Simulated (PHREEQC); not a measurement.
A made-up water analysis in mmol/kgw, 22 °C, pH 6.77, pe 10.9:

```csv
constituent,mmol/kgw
Na,0.0011
K,0.000735
Ca,8.71e-05
Mg,7.7e-05
Cl,0.000713
S(6),6.11e-05
Alkalinity (meq/kgw),0.00135
Pb,4.27e-06
```

Valence states are taken as typed.

All values are PHREEQC results (ion-association model, wateq4f.dat), not measurements.

**Question.** Give the saturation index SI = log(IAP/K) of Pb(OH)2 (Pb(OH)2), Cerrusite (PbCO3), before anything precipitates. Which could form?

**Answer.** Pb(OH)2 -3.14; Cerrusite -4.68. All of them are undersaturated. (pH 6.77.)

A positive SI says that a solid can form, not how fast.
